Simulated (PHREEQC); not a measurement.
Na3PO4 is added in steps, without added water, to 1 kg of water holding 0.0051 mol HF, 0.0011 mol KF, 0.00086 mol H2SiF6 and 0.0073 mol H2SO4, at 25 °C. Oxygen alone is held at its pressure in air (log pO2 = -0.68). CO2 from the air is kept out. The run lets Quartz, Mirabilite precipitate or redissolve, and no other solid.

Base run: PHREEQC, ion-association model, wateq4f.dat. Each further column changes one thing. The table gives pH.

```csv
Na3PO4 added (mol),base,H2SO4 from 0.0073 to 0.0109 mol/kgw,diluted 10-fold with water,no solid may form
0,1.95,1.82,2.81,1.95
0.00255,2.18,1.98,9.52,2.18
0.0051,2.50,2.18,11.21,2.50
0.00765,2.97,2.45,11.45,2.97
0.00935,3.47,2.68,11.54,3.47
0.0119,4.46,3.17,11.63,4.62
0.01445,6.52,4.10,11.69,6.52
0.017,6.98,6.03,11.74,6.98
```

H3PO4, which wateq4f.dat lacks, is added to it with the constant of phreeqc.dat. SiF6-2 is the database's only silicon fluoride. In at least one series the solution becomes supersaturated in solids that the run did not let form, among them Quartz.
